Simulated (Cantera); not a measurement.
A freely propagating, adiabatic, planar premixed flame of C₂H₆ : O₂ : N₂ = 1 : 3.5 : 13.2 (molar parts), unburnt at 450 K and 5.00 bar; mixture-averaged transport, grid criteria slope 0.08 and curve 0.16, no radiation.

Model: GRI-Mech 3.0 (53 species, 325 reactions), integrated in Cantera. Burning velocities carry a grid error of a few per cent, more on coarse grids.

Problem. What does this change do: 0.7 parts H2O added?

Solution. 
| quantity | before | after |
|---|---|---|
| laminar burning velocity | 54.7 cm/s | 47.8 cm/s |
| thermal thickness | 0.0913 mm | 0.103 mm |
| peak x(H₂) | 0.0158 | 0.0153 |
| peak x(CH₂) | 4.68e-5 | 3.84e-5 |
| peak x(HO₂) | 0.000558 | 0.000527 |

Problem. What does this change do: N2 13.2 to 10 parts?

Solution. 
```json
[
 {"quantity": "laminar burning velocity", "before": "54.7 cm/s", "after": "87.7 cm/s"},
 {"quantity": "thermal thickness", "before": "0.0913 mm", "after": "0.0634 mm"},
 {"quantity": "peak x(H₂)", "before": "0.0158", "after": "0.0220"},
 {"quantity": "peak x(CH₂)", "before": "4.68e-5", "after": "8.96e-5"},
 {"quantity": "peak x(HO₂)", "before": "0.000558", "after": "0.000759"}
]
```
